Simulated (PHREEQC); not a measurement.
PHREEQC input (ion-association model, phreeqc.dat):

```
SOLUTION 1
  temp 60
  units mol/kgw
  pH 7 charge
  Cl 0.053874
  Ca 8.7e-05
  K 0.0017
END
```

Output:

```
Initial solution 1.

-----------------------------Solution composition------------------------------

	Elements           Molality       Moles

	Ca                8.700e-05   8.700e-05
	Cl                5.387e-02   5.387e-02
	K                 1.700e-03   1.700e-03

----------------------------Description of solution----------------------------

                                       pH  =   1.359      Charge balance
                                       pe  =   4.000
    Specific Conductance (µS/cm,  60°C)  = 36769
                        Density (g/cm³)  =   0.98422
                               Volume (L)  =   1.01810
                        Activity of water  =   0.998
                 Ionic strength (mol/kgw)  =   5.396e-02
                       Mass of water (kg)  =   1.000e+00
                 Total alkalinity (eq/kg)  =  -5.200e-02
                       Temperature (°C)  =  60.00
                  Electrical balance (eq)  =   7.402e-16
 Percent error, 100*(Cat-|An|)/(Cat+|An|)  =   0.00
                               Iterations  =   8
                                  Total H  = 1.110644e+02
                                  Total O  = 5.550622e+01

----------------------------Distribution of species----------------------------

                                               Log       Log       Log    mole V
   Species          Molality    Activity  Molality  Activity     Gamma  cm³/mol

   H+              5.200e-02   4.379e-02    -1.284    -1.359    -0.075      0.00
   OH-             2.769e-12   2.201e-12   -11.558   -11.657    -0.100     -3.63
   H2O             5.551e+01   9.982e-01     1.744    -0.001     0.000     18.32
Ca            8.700e-05
   Ca+2            8.700e-05   3.829e-05    -4.060    -4.417    -0.356    -17.63
   CaOH+           1.799e-16   1.449e-16   -15.745   -15.839    -0.094     (0)
Cl            5.387e-02
   Cl-             5.387e-02   4.299e-02    -1.269    -1.367    -0.098     18.31
H(0)          1.963e-14
   H2              9.815e-15   9.938e-15   -14.008   -14.003     0.005     28.58
K             1.700e-03
   K+              1.700e-03   1.354e-03    -2.770    -2.868    -0.099      9.94
O(0)          0.000e+00
   O2              0.000e+00   0.000e+00   -54.273   -54.267     0.005     32.38

------------------------------Saturation indices-------------------------------

  Phase               SI** log IAP   log K(333 K,   1 atm)

  H2(g)           -10.86    -14.00   -3.14  H2
  H2O(g)           -0.71     -0.00    0.71  H2O
  O2(g)           -51.20    -54.27   -3.06  O2
  Sylvite          -5.29     -4.24    1.06  KCl

**For a gas, SI = log10(fugacity). Fugacity = pressure * phi / 1 atm.
  For ideal gases, phi = 1.
```

No solid was allowed to form. Away from 25 °C the constants follow the database's enthalpies or fits; those with neither stay at their 25 °C values. Rows of some solids may be left out of the saturation table. The pe isn't typed and stays at its default of 4, so the indices of metals, sulfur and redox gases mean little. Solids whose constants lack an enthalpy keep their 25 °C log K in the table.
